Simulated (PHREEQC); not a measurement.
Part of a PHREEQC output (ion-association model, wateq4f.dat) (species under 1e-09 mol/kgw left out):

```
Initial solution 1.

-----------------------------Solution composition------------------------------

	Elements           Molality       Moles

	C(4)              1.264e-05   1.264e-05  Equilibrium with CO2(g)
	Cl                5.000e-03   5.000e-03
	Li                5.000e-03   5.000e-03
	Na                1.120e-03   1.120e-03
	S(6)              2.406e-01   2.406e-01

----------------------------Description of solution----------------------------

                                       pH  =   0.678      Charge balance
                                       pe  =   4.000
                        Activity of water  =   0.991
                 Ionic strength (mol/kgw)  =   3.035e-01
                       Mass of water (kg)  =   1.000e+00
                 Total alkalinity (eq/kg)  =  -4.800e-01
                       Total CO2 (mol/kg)  =   1.264e-05
                       Temperature (°C)  =  25.00
                  Electrical balance (eq)  =  -3.157e-11
 Percent error, 100*(Cat-|An|)/(Cat+|An|)  =  -0.00
                               Iterations  =  18
                                  Total H  = 1.114924e+02
                                  Total O  = 5.646848e+01

----------------------------Distribution of species----------------------------

                                               Log       Log       Log    mole V
   Species          Molality    Activity  Molality  Activity     Gamma  cm³/mol

   H+              2.686e-01   2.100e-01    -0.571    -0.678    -0.107      0.00
   H2O             5.551e+01   9.912e-01     1.744    -0.004     0.000     18.07
C(4)          1.264e-05
   CO2             1.264e-05   1.355e-05    -4.898    -4.868     0.030     (0)
Cl            5.000e-03
   Cl-             5.000e-03   3.400e-03    -2.301    -2.469    -0.167     (0)
Li            5.000e-03
   Li+             4.842e-03   3.551e-03    -2.315    -2.450    -0.135     (0)
   LiSO4-          1.578e-04   1.123e-04    -3.802    -3.950    -0.148     (0)
Na            1.120e-03
   Na+             1.081e-03   7.824e-04    -2.966    -3.107    -0.140     (0)
   NaSO4-          3.942e-05   2.842e-05    -4.404    -4.546    -0.142     (0)
S(6)          2.406e-01
   HSO4-           2.114e-01   1.480e-01    -0.675    -0.830    -0.155     (0)
   SO4-2           2.899e-02   7.246e-03    -1.538    -2.140    -0.602     (0)
   LiSO4-          1.578e-04   1.123e-04    -3.802    -3.950    -0.148     (0)
   NaSO4-          3.942e-05   2.842e-05    -4.404    -4.546    -0.142     (0)

------------------------------Saturation indices-------------------------------

  Phase               SI** log IAP   log K(298 K,   1 atm)

  CO2(g)           -3.40     -4.87   -1.47  CO2
  H2(g)            -9.36    -12.51   -3.15  H2
  H2O(g)           -1.51     -0.00    1.51  H2O
  Halite           -7.16     -5.58    1.58  NaCl
  Mirabilite       -7.28     -8.39   -1.11  Na2SO4:10H2O
  Nahcolite       -13.10    -13.65   -0.55  NaHCO3
  Natron          -25.14    -26.45   -1.31  Na2CO3:10H2O
  O2(g)           -64.48    -67.38   -2.89  O2
  Thenardite       -8.17     -8.35   -0.18  Na2SO4
  Thermonatrite   -26.54    -26.41    0.12  Na2CO3:H2O
  Trona           -39.28    -40.07   -0.80  NaHCO3:Na2CO3:2H2O

**For a gas, SI = log10(fugacity). Fugacity = pressure * phi / 1 atm.
  For ideal gases, phi = 1.
```

Question: What share of the Li does its main species hold, and what mean charge does dissolved Li carry?

Answer: Li+ holds 97 % of the Li; over all its species the charge per Li is 0.94.

No solid was allowed to form. Species that the database lacks are ignored. Rows of some solids may be left out of the saturation table. The pe isn't typed and stays at its default of 4, so the indices of metals, sulfur and redox gases mean little.
